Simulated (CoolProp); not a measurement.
The fluid at 298.15 K and 2.42 MPa flows at 5.4 m/s in a round tube of 12.7 mm bore and 1.5 µm roughness, fully developed (64/Re and Nu = 3.66 if laminar; Colebrook and Gnielinski if turbulent). The same conditions are run with several fluids, on thermodynamics alone (safety and materials aside).

Computed with CoolProp (reference Helmholtz-energy equation of state of each fluid (n-hexane: Thol 2019; R1234ze(E): Thol 2016; water: Wagner 2002; R245fa: Akasaka 2015; propylene: Lemmon 2013)).

| fluid | Reynolds number | Darcy friction factor | pressure drop (Pa/m) | heat-transfer coefficient (W/(m² K)) | mass flow (kg/h) |
|---|---|---|---|---|---|
| n-hexane | 148000 | [?] | 13100 | [?] | [?] |
| R1234ze(E) | 412000 | 0.0150 | 20100 | [?] | 2890 |
| water | [?] | 0.0195 | 22400 | 22000 | 2460 |
| R245fa | 226000 | 0.0162 | 25100 | 8500 | 3310 |
| propylene | [?] | 0.0152 | 8920 | 9790 | 1260 |

**Question.** What belongs in the gaps?

**Answer.** 
- n-hexane, Darcy friction factor: 0.0174
- n-hexane, heat-transfer coefficient (W/(m² K)): 7540
- n-hexane, mass flow (kg/h): 1620
- R1234ze(E), heat-transfer coefficient (W/(m² K)): 9370
- water, Reynolds number: 76900
- propylene, Reynolds number: 360000

Transport values come from each fluid's own correlations; those of R1234ze(E), R245fa, propylene are estimates that may be off by 10 % or more.
